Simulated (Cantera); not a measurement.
Adiabatic ignition

An adiabatic, constant-pressure homogeneous reactor starts with 5.77 % C2H4, 19.8 % O2, 74.5 % N2, equivalence ratio 0.87, at 1050 K and 0.987 atm.

Cantera simulation using GRI-Mech 3.0 (53 species, 325 reactions); the numbers are that mechanism's predictions, not measurements. GRI-Mech 3.0 was tuned for natural gas; its chemistry of ethylene as a main component is partial and can be far from experiment.

```tsv
t (s)	T (K)	x C2H4	x O2	x CH3	x NO	x H	x CO2	x H2O2
2.00e-6	1050	0.0577	0.198	<1e-12	<1e-12	<1e-12	<1e-12	<1e-12
6.59e-6	1050	0.0577	0.198	<1e-12	<1e-12	<1e-12	<1e-12	<1e-12
2.17e-5	1050	0.0577	0.198	<1e-12	<1e-12	<1e-12	<1e-12	<1e-12
7.14e-5	1050	0.0577	0.198	<1e-12	<1e-12	<1e-12	<1e-12	<1e-12
0.000235	1050	0.0577	0.198	<1e-12	<1e-12	<1e-12	<1e-12	<1e-12
0.000775	1050	0.0577	0.198	<1e-12	<1e-12	<1e-12	<1e-12	<1e-12
0.00255	1050	0.0577	0.198	1.39e-12	<1e-12	<1e-12	<1e-12	<1e-12
0.00840	1050	0.0577	0.198	1.18e-11	<1e-12	<1e-12	<1e-12	<1e-12
0.0277	1050	0.0577	0.198	7.07e-9	<1e-12	4.96e-11	1.65e-12	6.83e-10
0.0911	2599	<1e-12	0.0318	<1e-12	0.0102	0.00281	0.0837	1.54e-7
0.300	2599	<1e-12	0.0318	<1e-12	0.0102	0.00281	0.0837	1.54e-7
```
x: mole fraction; the columns are a selection and need not sum to one.

The time of steepest temperature rise comes out as 35.5 ms. The temperature at 0.300 s comes out as 2599 K and the equilibrium temperature is 2599 K. The x(C2H4) at 0.300 s comes out as <1e-12 (gas-phase equilibrium <1e-12) and the x(O2) at 0.300 s comes out as 0.0318 (gas-phase equilibrium 0.0318). The x(CH3) at 0.300 s comes out as <1e-12 (gas-phase equilibrium <1e-12).
